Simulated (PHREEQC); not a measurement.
Part of a PHREEQC output (ion-association model, phreeqc.dat) (species under 1e-09 mol/kgw left out):

```
Initial solution 1.

-----------------------------Solution composition------------------------------

	Elements           Molality       Moles

	K                 3.600e-03   3.600e-03
	Na                8.900e-03   8.900e-03
	P                 1.070e-02   1.070e-02

----------------------------Description of solution----------------------------

                                       pH  =   6.353      Charge balance
                                       pe  =   4.000
    Specific Conductance (µS/cm,  25°C)  = 1068
                        Density (g/cm³)  =   0.99809
                               Volume (L)  =   1.00330
                        Activity of water  =   1.000
                 Ionic strength (mol/kgw)  =   1.425e-02
                       Mass of water (kg)  =   1.000e+00
                 Total alkalinity (eq/kg)  =   1.800e-03
                       Temperature (°C)  =  25.00
                  Electrical balance (eq)  =  -2.206e-17
 Percent error, 100*(Cat-|An|)/(Cat+|An|)  =  -0.00
                               Iterations  =   7
                                  Total H  = 1.110320e+02
                                  Total O  = 5.554902e+01

----------------------------Distribution of species----------------------------

                                               Log       Log       Log    mole V
   Species          Molality    Activity  Molality  Activity     Gamma  cm³/mol

   H+              4.917e-07   4.433e-07    -6.308    -6.353    -0.045      0.00
   OH-             2.582e-08   2.282e-08    -7.588    -7.642    -0.054     -4.01
   H2O             5.551e+01   9.996e-01     1.744    -0.000     0.000     18.07
K             3.600e-03
   K+              3.592e-03   3.177e-03    -2.445    -2.498    -0.053      9.08
   KHPO4-          7.721e-06   6.877e-06    -5.112    -5.163    -0.050     38.21
Na            8.900e-03
   Na+             8.881e-03   7.891e-03    -2.052    -2.103    -0.051     -1.35
   NaHPO4-         1.918e-05   1.708e-05    -4.717    -4.767    -0.050     34.50
P             1.070e-02
   H2PO4-          8.899e-03   7.926e-03    -2.051    -2.101    -0.050     33.31
   HPO4-2          1.774e-03   1.110e-03    -2.751    -2.955    -0.204      7.04
   NaHPO4-         1.918e-05   1.708e-05    -4.717    -4.767    -0.050     34.50
   KHPO4-          7.721e-06   6.877e-06    -5.112    -5.163    -0.050     38.21
   H3PO4           5.156e-07   5.173e-07    -6.288    -6.286     0.001     47.41
   PO4-3           3.360e-09   1.129e-09    -8.474    -8.947    -0.474    -22.51

------------------------------Saturation indices-------------------------------

  Phase               SI** log IAP   log K(298 K,   1 atm)

  H2(g)           -20.76    -23.86   -3.10  H2
  H2O(g)           -1.50     -0.00    1.50  H2O
  O2(g)           -41.77    -44.67   -2.89  O2

**For a gas, SI = log10(fugacity). Fugacity = pressure * phi / 1 atm.
  For ideal gases, phi = 1.
```

Problem. What share of the P does its main species hold, and what mean charge does dissolved P carry?

Solution. H2PO4- holds 83 % of the P; over all its species the charge per P is -1.17.

No solid was allowed to form. Complexes and solids missing from the database can't appear. Rows of some solids may be left out of the saturation table. The pe isn't typed and stays at its default of 4, so the indices of metals, sulfur and redox gases mean little.
